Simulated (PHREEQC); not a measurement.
KOH is added in steps, without added water, to 1 kg of water holding 3.9 mol NaCl, 0.16 mol BaCl2 and 0.00021 mol H4SiO4, at 25 °C. The system is closed to CO2. No solid was allowed to form.

Base run: PHREEQC, Pitzer model, pitzer.dat. Each further column changes one thing. The table gives pH.

| KOH added (mol) | base | database phreeqc.dat | database wateq4f.dat | database phreeqc.dat, all activity coefficients set to 1 | database phreeqc.dat, metal-ligand complexes left out |
|---|---|---|---|---|---|
| 0 | 6.07 | 6.44 | 6.44 | 6.68 | 6.44 |
| 0.000125 | 8.97 | 9.07 | 9.09 | 9.57 | 9.07 |
| 0.0002188 | 9.43 | 9.52 | 9.54 | 9.90 | 9.52 |
| 0.0003437 | 9.83 | 9.90 | 9.94 | 10.17 | 9.90 |
| 0.0004375 | 10.01 | 10.08 | 10.12 | 10.32 | 10.08 |
| 0.0005625 | 10.19 | 10.25 | 10.29 | 10.47 | 10.25 |
| 0.0006563 | 10.28 | 10.34 | 10.39 | 10.55 | 10.34 |
| 0.0007813 | 10.39 | 10.45 | 10.49 | 10.65 | 10.45 |
| 0.000875 | 10.45 | 10.51 | 10.56 | 10.71 | 10.51 |
| 0.001 | 10.53 | 10.59 | 10.63 | 10.78 | 10.59 |

In brines, pH and single-ion activities rest on the MacInnes convention. In at least one series the solution becomes supersaturated in solids that the run did not let form, among them Chalcedony. The ionic strength passes 0.7 mol/kgw, the rough limit of the ion-association models, in part of: database phreeqc.dat; database wateq4f.dat; database phreeqc.dat, all activity coefficients set to 1; database phreeqc.dat, metal-ligand complexes left out. pitzer.dat has no redox and few complexes: it carries them in its interaction parameters. phreeqc.dat and wateq4f.dat share most of their constants, so their agreement is no independent check.
